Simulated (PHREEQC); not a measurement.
Part of a PHREEQC output (ion-association model, wateq4f.dat) (species under 1e-09 mol/kgw left out):

```
Initial solution 1.

-----------------------------Solution composition------------------------------

	Elements           Molality       Moles

	Cu(2)             2.300e-04   2.300e-04
	K                 3.000e-03   3.000e-03
	N(5)              7.260e-03   7.260e-03
	Pb                1.900e-03   1.900e-03

----------------------------Description of solution----------------------------

                                       pH  =   5.232      Charge balance
                                       pe  =   4.000
                        Activity of water  =   1.000
                 Ionic strength (mol/kgw)  =   9.140e-03
                       Mass of water (kg)  =   1.000e+00
                 Total alkalinity (eq/kg)  =   4.319e-18
                       Temperature (°C)  =  55.00
                  Electrical balance (eq)  =   3.423e-17
 Percent error, 100*(Cat-|An|)/(Cat+|An|)  =   0.00
                               Iterations  =   9
                                  Total H  = 1.110124e+02
                                  Total O  = 5.552800e+01

----------------------------Distribution of species----------------------------

                                               Log       Log       Log    mole V
   Species          Molality    Activity  Molality  Activity     Gamma  cm³/mol

   H+              6.422e-06   5.855e-06    -5.192    -5.232    -0.040      0.00
   OH-             1.343e-08   1.207e-08    -7.872    -7.918    -0.046     (0)
   H2O             5.551e+01   9.998e-01     1.744    -0.000     0.000     18.28
Cu(2)         2.300e-04
   Cu+2            2.283e-04   1.531e-04    -3.642    -3.815    -0.173     (0)
   Cu2(OH)2+2      6.821e-07   4.479e-07    -6.166    -6.349    -0.183     (0)
   CuOH+           2.906e-07   2.615e-07    -6.537    -6.583    -0.046     (0)
   Cu(OH)2         9.309e-08   9.329e-08    -7.031    -7.030     0.001     (0)
K             3.000e-03
   K+              3.000e-03   2.697e-03    -2.523    -2.569    -0.046     (0)
N(5)          7.260e-03
   NO3-            7.138e-03   6.403e-03    -2.146    -2.194    -0.047     (0)
   PbNO3+          1.225e-04   1.103e-04    -3.912    -3.958    -0.046     (0)
Pb            1.900e-03
   Pb+2            1.773e-03   1.164e-03    -2.751    -2.934    -0.183     (0)
   PbNO3+          1.225e-04   1.103e-04    -3.912    -3.958    -0.046     (0)
   PbOH+           4.306e-06   3.876e-06    -5.366    -5.412    -0.046     (0)
   Pb2OH+3         2.602e-07   1.010e-07    -6.585    -6.996    -0.411     (0)

------------------------------Saturation indices-------------------------------

  Phase               SI** log IAP   log K(328 K,   1 atm)

  Cu(OH)2          -0.97      6.65    7.62  Cu(OH)2
  Cu2(OH)3NO3      -2.20      5.87    8.08  Cu2(OH)3NO3
  H2(g)           -18.46    -21.73   -3.27  H2
  H2O(g)           -0.80     -0.00    0.80  H2O
  Litharge         -4.09      7.53   11.62  PbO
  Massicot         -4.25      7.53   11.79  PbO
  Minium          -25.75     41.06   66.80  Pb3O4
  O2(g)           -37.07    -40.12   -3.05  O2
  Pb(OH)2           0.32      7.53    7.21  Pb(OH)2
  Pb2O(OH)2       -11.14     15.06   26.20  PbO:Pb(OH)2
  Pb2O3           -27.51     33.53   61.04  Pb2O3
  PbMetal         -15.23    -10.93    4.30  Pb
  PbO:0.3H2O       -5.45      7.53   12.98  PbO:0.33H2O
  Plattnerite     -18.56     26.00   44.56  PbO2
  Tenorite          0.05      6.65    6.60  CuO

**For a gas, SI = log10(fugacity). Fugacity = pressure * phi / 1 atm.
  For ideal gases, phi = 1.
```

What share of the N does its main species hold, and what mean charge does dissolved N carry?

NO3- holds 98 % of the N; over all its species the charge per N is -0.97.

No solid was allowed to form. The solution is supersaturated, for example in Pb(OH)2, so a real one may precipitate; this is no full list. Constants without temperature data keep their 25 °C values here. Rows of some solids may be left out of the saturation table. The pe isn't typed and stays at its default of 4, so the indices of metals, sulfur and redox gases mean little. Solids whose constants lack an enthalpy keep their 25 °C log K in the table.
